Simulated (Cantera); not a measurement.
**Stirred combustor or abatement burner**

A perfectly stirred reactor is fed with C₃H₈ : O₂ : N₂ = 1 : 4.17 : 45.8 (molar parts), equivalence ratio 1.2, at 4.93 atm; it is adiabatic with a 775 K inlet, and is followed from long to short residence time, starting on the burning branch (τ in s: 0.24, 0.095, 0.038, 0.015, 0.0059, 0.0023, 0.00093, 0.00037, 0.00015, 5.8e-05, 2.3e-05, 9.1e-06, 3.6e-06).

Computed with Cantera and GRI-Mech 3.0 (53 species, 325 reactions). GRI-Mech 3.0 was tuned for natural gas; its chemistry of propane as a main component is partial and can be far from experiment.

| τ (s) | T (K) | x C₃H₈ | x O₂ | x HO₂ | x H₂ | x CH₂O | x H₂O₂ | x HCN |
|---|---|---|---|---|---|---|---|---|
| 0.24 | 1636 | 1.53e-6 | 0.000425 | 1.85e-7 | 0.00873 | 3.36e-6 | 3.69e-9 | 3.77e-6 |
| 0.095 | 1632 | 3.37e-6 | 0.000696 | 3.98e-7 | 0.00854 | 5.33e-6 | 7.83e-9 | 4.79e-6 |
| 0.038 | 1626 | 7.05e-6 | 0.00113 | 8.27e-7 | 0.00838 | 8.45e-6 | 1.58e-8 | 5.89e-6 |
| 0.015 | 1616 | 1.44e-5 | 0.00184 | 1.70e-6 | 0.00822 | 1.37e-5 | 3.13e-8 | 6.75e-6 |
| 0.0059 | 1598 | 2.91e-5 | 0.00309 | 3.53e-6 | 0.00808 | 2.30e-5 | 6.13e-8 | 6.51e-6 |
| 0.0023 | 1560 | 6.59e-5 | 0.00580 | 8.16e-6 | 0.00802 | 4.39e-5 | 1.33e-7 | 3.86e-6 |
| 0.00093 | 775 | 0.0196 | 0.0818 | 1.40e-11 | <1e-12 | <1e-12 | <1e-12 | <1e-12 |
| 0.00037 | 775 | 0.0196 | 0.0818 | 5.75e-12 | <1e-12 | <1e-12 | <1e-12 | <1e-12 |
| 0.00015 | 775 | 0.0196 | 0.0818 | 2.36e-12 | <1e-12 | <1e-12 | <1e-12 | <1e-12 |
| 5.8e-5 | 775 | 0.0196 | 0.0818 | <1e-12 | <1e-12 | <1e-12 | <1e-12 | <1e-12 |
| 2.3e-5 | 775 | 0.0196 | 0.0818 | <1e-12 | <1e-12 | <1e-12 | <1e-12 | <1e-12 |
| 9.1e-6 | 775 | 0.0196 | 0.0818 | <1e-12 | <1e-12 | <1e-12 | <1e-12 | <1e-12 |
| 3.6e-6 | 775 | 0.0196 | 0.0818 | <1e-12 | <1e-12 | <1e-12 | <1e-12 | <1e-12 |
x: mole fraction; the columns are a selection and need not sum to one.
